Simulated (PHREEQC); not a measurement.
Part of a PHREEQC output (ion-association model, phreeqc.dat) (species under 1e-09 mol/kgw left out):

```
Initial solution 1.

-----------------------------Solution composition------------------------------

	Elements           Molality       Moles

	F                 2.100e-02   2.100e-02
	N(-3)             3.000e-03   3.000e-03
	P                 3.100e-04   3.100e-04
	Si                4.000e-04   4.000e-04

----------------------------Description of solution----------------------------

                                       pH  =   2.768      Charge balance
                                       pe  =   4.000
    Specific Conductance (µS/cm,  54°C)  = 1756
                        Density (g/cm³)  =   0.98640
                               Volume (L)  =   1.01430
                        Activity of water  =   1.000
                 Ionic strength (mol/kgw)  =   5.236e-03
                       Mass of water (kg)  =   1.000e+00
                 Total alkalinity (eq/kg)  =  -1.831e-02
                       Temperature (°C)  =  54.00
                  Electrical balance (eq)  =  -3.434e-13
 Percent error, 100*(Cat-|An|)/(Cat+|An|)  =  -0.00
                               Iterations  =  13
                                  Total H  = 1.110418e+02
                                  Total O  = 5.550746e+01

----------------------------Distribution of species----------------------------

                                               Log       Log       Log    mole V
   Species          Molality    Activity  Molality  Activity     Gamma  cm³/mol

   H+              1.836e-03   1.705e-03    -2.736    -2.768    -0.032      0.00
   H2O             5.551e+01   9.996e-01     1.744    -0.000     0.000     18.27
F             2.100e-02
   HF              1.457e-02   1.459e-02    -1.836    -1.836     0.001     13.43
   F-              3.573e-03   3.289e-03    -2.447    -2.483    -0.036     -1.56
   SiF6-2          3.998e-04   2.902e-04    -3.398    -3.537    -0.139     43.25
   HF2-            2.276e-04   2.097e-04    -3.643    -3.678    -0.036     22.68
N(-3)         3.000e-03
   NH4+            3.000e-03   2.756e-03    -2.523    -2.560    -0.037     18.32
   NH3             5.907e-09   5.914e-09    -8.229    -8.228     0.001     24.86
P             3.100e-04
   H2PO4-          2.353e-04   2.173e-04    -3.628    -3.663    -0.035     32.44
   H3PO4           7.468e-05   7.477e-05    -4.127    -4.126     0.001     48.52
   HPO4-2          1.264e-08   9.176e-09    -7.898    -8.037    -0.139      5.35
Si            4.000e-04
   SiF6-2          3.998e-04   2.902e-04    -3.398    -3.537    -0.139     43.25
   H4SiO4          2.033e-07   2.035e-07    -6.692    -6.691     0.001     50.32

------------------------------Saturation indices-------------------------------

  Phase               SI** log IAP   log K(327 K,   1 atm)

  Chalcedony       -3.45     -6.69   -3.24  SiO2
  H2(g)           -13.66    -16.80   -3.14  H2
  H2O(g)           -0.83     -0.00    0.83  H2O
  NH3(g)           -9.48     -8.23    1.26  NH3
  O2(g)           -47.20    -50.25   -3.05  O2
  Quartz           -3.10     -6.69   -3.59  SiO2
  SiO2(a)          -4.20     -6.69   -2.49  SiO2

**For a gas, SI = log10(fugacity). Fugacity = pressure * phi / 1 atm.
  For ideal gases, phi = 1.
```

Q: What share of the F does its main species hold, and what mean charge does dissolved F carry?

A: HF holds 69 % of the F; over all its species the charge per F is -0.22.

No solid was allowed to form. Away from 25 °C the constants follow the database's enthalpies or fits; those with neither stay at their 25 °C values. SiF6-2 is the database's only silicon fluoride. Rows of some solids may be left out of the saturation table. The pe isn't typed and stays at its default of 4, so the indices of metals, sulfur and redox gases mean little. The printed conductance leaves out ions that have no diffusion coefficient in the database. Solids whose constants lack an enthalpy keep their 25 °C log K in the table.
